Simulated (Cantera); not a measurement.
What does this Cantera script print?

```python
import numpy as np
import cantera as ct

gas_names = """
    O2 N2
""".split()
cond_names = """
    Cr(cr) CrN(s) Cr2N(s) Cr2O3(s)
""".split()


# ... load() reads the species with a 1 bar reference pressure and builds the phases ...
species = {s.name: s for s in load("nasa_gas.yaml", gas_names) + load("nasa_condensed.yaml", cond_names)}
T = 925
g = {n: (s.thermo.h(T) - T * s.thermo.s(T)) / (ct.gas_constant * T * np.log(10)) for n, s in species.items()}
valid = cond_names  # the entries whose range holds T


def stable(la, lb):
    # potentials (over RT ln 10) of the two non-metals from log10 p(O2) and log10 p(N2) in bar
    mu = {}
    mu["O"] = (g["O2"] + la) / 2
    mu["N"] = (g["N2"] + lb) / 2
    cost = {}
    for n in valid:
        c = species[n].composition
        cost[n] = (g[n] - sum(c.get(e, 0) * m for e, m in mu.items())) / c["Cr"]
    return min(cost, key=cost.get)


results = []
for lb in [0, -2, -4, -6, -8, -10, -12, -14, -16, -18, -20]:
    row = [stable(la, lb) for la in [-37, -35.4, -33.8, -32.2, -30.6, -29, -27.3, -25.7, -24.1, -22.5, -20.9, -19.3, -17.7, -16.1, -14.5, -12.9, -11.3, -9.7, -8, -6.4, -4.8, -3.2, -1.6, 0]]
    results.append(row)
    print(f"{lb:6.1f}  " + " ".join(f"{valid.index(n):x}" for n in row))
print("key: " + ", ".join(f"{i:x} {n}" for i, n in enumerate(valid)))
```

Output:

```
   0.0  1 1 1 1 1 3 3 3 3 3 3 3 3 3 3 3 3 3 3 3 3 3 3 3
  -2.0  1 1 1 1 3 3 3 3 3 3 3 3 3 3 3 3 3 3 3 3 3 3 3 3
  -4.0  2 2 2 3 3 3 3 3 3 3 3 3 3 3 3 3 3 3 3 3 3 3 3 3
  -6.0  2 2 2 3 3 3 3 3 3 3 3 3 3 3 3 3 3 3 3 3 3 3 3 3
  -8.0  0 0 0 3 3 3 3 3 3 3 3 3 3 3 3 3 3 3 3 3 3 3 3 3
 -10.0  0 0 0 3 3 3 3 3 3 3 3 3 3 3 3 3 3 3 3 3 3 3 3 3
 -12.0  0 0 0 3 3 3 3 3 3 3 3 3 3 3 3 3 3 3 3 3 3 3 3 3
 -14.0  0 0 0 3 3 3 3 3 3 3 3 3 3 3 3 3 3 3 3 3 3 3 3 3
 -16.0  0 0 0 3 3 3 3 3 3 3 3 3 3 3 3 3 3 3 3 3 3 3 3 3
 -18.0  0 0 0 3 3 3 3 3 3 3 3 3 3 3 3 3 3 3 3 3 3 3 3 3
 -20.0  0 0 0 3 3 3 3 3 3 3 3 3 3 3 3 3 3 3 3 3 3 3 3 3
key: 0 Cr(cr), 1 CrN(s), 2 Cr2N(s), 3 Cr2O3(s)
```

Source: NASA polynomial tables (part measured, part estimated), evaluated in Cantera.
